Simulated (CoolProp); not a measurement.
The fluid at 293.15 K and 0.544 MPa is compressed adiabatically to 2.52 MPa with isentropic efficiency 0.8. The same conditions are run with several fluids, on thermodynamics alone (safety and materials aside).

Computed with CoolProp (reference Helmholtz-energy equation of state of each fluid (fluoroethane (R161): Wu 2012; CHF3 (R23): Penoncello 2003; CH2F2 (R32): Tillner-Roth 1997; nitrogen: Span 2000; methane: Setzmann 1991)).

```
fluid                work (kJ/kg)  final temperature (K)  final density (kg/m³)
-------------------  ------------  ---------------------  ---------------------
fluoroethane (R161)          93.5                  382.0                   47.1
CHF3 (R23)                   71.2                  392.8                   58.2
CH2F2 (R32)                  94.8                  410.3                   42.7
nitrogen                      210                  494.0                   17.0
methane                       345                  438.0                   11.2
```
